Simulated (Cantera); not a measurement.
Input: 1 mol acetone, 0.47 mol NH3, 0.064 mol O2, at 675 K and 36800 Torr.

Cantera equilibrium calculation (NASA polynomials, part measured and part estimated; ideal gas, pure solids and liquids). Candidate condensed phases: C, C6H6, C7H8, C8H18, H2O; 136 gas species. The feed counts by its element totals alone. The ideal-gas law is rough above about 30 bar. The numbers say what is thermodynamically allowed, not how fast it happens.

Base state: CH4 0.505, H2O 0.340, N2 0.0870, CO2 0.0396, H2 0.0266, NH3 0.000820, CO 0.000258, C2H6 2.67e-5 (mole fractions); condensed: C(graphite).

Problem. What changes in the equilibrium state with this change: O2 from 0.064 to 0.52 mol?

Solution. 
```csv
species,before,after
H2O,0.340,0.450
CH4,0.505,0.353
CO2,0.0396,0.0993
H2,0.0266,0.0222
N2,0.0870,0.0745
C2H6,2.67e-5,1.56e-5
CO,0.000258,0.000409
NH3,0.000820,0.000580
"C(graphite), mol",1.53,1.58
```
